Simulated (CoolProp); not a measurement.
The fluid at 401.58 K and 0.00914 MPa flows at 0.11 m/s in a round tube of 25 mm bore and 0.25 µm roughness, fully developed (64/Re and Nu = 3.66 if laminar; Colebrook and Gnielinski if turbulent). The same conditions are run with several fluids, on thermodynamics alone (safety and materials aside).

Values from CoolProp's reference Helmholtz-energy equation of state of each fluid (n-decane: Lemmon 2006; ammonia: Gao 2020; benzene: Thol 2012; isobutane: Bücker 2006; R1234ze(E): Thol 2016).

| fluid | Reynolds number | Darcy friction factor | pressure drop (Pa/m) | heat-transfer coefficient (W/(m² K)) | mass flow (kg/h) |
|---|---|---|---|---|---|
| n-decane | 154 | 0.415 | 0.0395 | 2.51 | 0.0763 |
| ammonia | 9.14 | 7.01 | 0.0791 | 5.47 | 0.00906 |
| benzene | 58.1 | 1.10 | 0.0571 | 2.90 | 0.0416 |
| isobutane | 44.0 | 1.46 | 0.0561 | 4.25 | 0.0310 |
| R1234ze(E) | 51.8 | 1.24 | 0.0934 | 3.27 | 0.0607 |

Transport values come from each fluid's own correlations; those of R1234ze(E) are estimates that may be off by 10 % or more.
